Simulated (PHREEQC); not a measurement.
PHREEQC input (ion-association model, phreeqc.dat):

```
SOLUTION 1
  temp 25
  units mol/kgw
  pH 7 charge
  S(6) 0.180045
  Mg 0.18
  Na 0.05209
  S(-2) 0.052
END
```

Output (species under 1e-08 mol/kgw left out):

```
Initial solution 1.

-----------------------------Solution composition------------------------------

	Elements           Molality       Moles

	Mg                1.800e-01   1.800e-01
	Na                5.209e-02   5.209e-02
	S(-2)             5.200e-02   5.200e-02
	S(6)              1.800e-01   1.800e-01

----------------------------Description of solution----------------------------

                                       pH  =   9.121      Charge balance
                                       pe  =   4.000
    Specific Conductance (µS/cm,  25°C)  = 15943
                        Density (g/cm³)  =   1.02022
                               Volume (L)  =   1.00429
                        Activity of water  =   0.994
                 Ionic strength (mol/kgw)  =   3.738e-01
                       Mass of water (kg)  =   1.000e+00
                 Total alkalinity (eq/kg)  =   5.200e-02
                       Temperature (°C)  =  25.00
                  Electrical balance (eq)  =  -2.298e-14
 Percent error, 100*(Cat-|An|)/(Cat+|An|)  =  -0.00
                               Iterations  =   9
                                  Total H  = 1.110648e+02
                                  Total O  = 5.622658e+01

---------------------------------Redox couples---------------------------------

	Redox couple             pe  Eh (volts)

	S(-2)/S(6)          -6.0880     -0.3601

----------------------------Distribution of species----------------------------

                                               Log       Log       Log    mole V
   Species          Molality    Activity  Molality  Activity     Gamma  cm³/mol

   OH-             2.027e-05   1.330e-05    -4.693    -4.876    -0.183     -3.15
   H2O             5.551e+01   9.938e-01     1.744    -0.003     0.000     18.07
Mg            1.800e-01
   MgSO4           9.729e-02   1.060e-01    -1.012    -0.975     0.037      5.84
   Mg+2            8.254e-02   2.505e-02    -1.083    -1.601    -0.518    -20.69
   MgOH+           1.631e-04   1.195e-04    -3.787    -3.923    -0.135     (0)
Na            5.209e-02
   Na+             4.769e-02   3.449e-02    -1.322    -1.462    -0.141     -0.74
   NaSO4-          4.405e-03   3.121e-03    -2.356    -2.506    -0.150     19.14
S(-2)         5.200e-02
   HS-             5.177e-02   3.396e-02    -1.286    -1.469    -0.183     21.15
   H2S             2.061e-04   2.246e-04    -3.686    -3.649     0.037     37.16
   S-2             2.272e-05   5.422e-06    -4.644    -5.266    -0.622     (0)
S(6)          1.800e-01
   MgSO4           9.729e-02   1.060e-01    -1.012    -0.975     0.037      5.84
   SO4-2           7.835e-02   1.806e-02    -1.106    -1.743    -0.637     16.70
   NaSO4-          4.405e-03   3.121e-03    -2.356    -2.506    -0.150     19.14

------------------------------Saturation indices-------------------------------

  Phase               SI** log IAP   log K(298 K,   1 atm)

  H2(g)           -26.29    -29.39   -3.10  H2
  H2O(g)           -1.51     -0.00    1.50  H2O
  H2S(g)           -2.60    -10.59   -7.99  H2S
  O2(g)           -30.71    -33.60   -2.89  O2
  Sulfur           17.71     22.59    4.88  S

**For a gas, SI = log10(fugacity). Fugacity = pressure * phi / 1 atm.
  For ideal gases, phi = 1.
```

Precipitation was switched off in this run. Rows of some solids may be left out of the saturation table. The pe isn't typed and stays at its default of 4, so the indices of metals, sulfur and redox gases mean little.
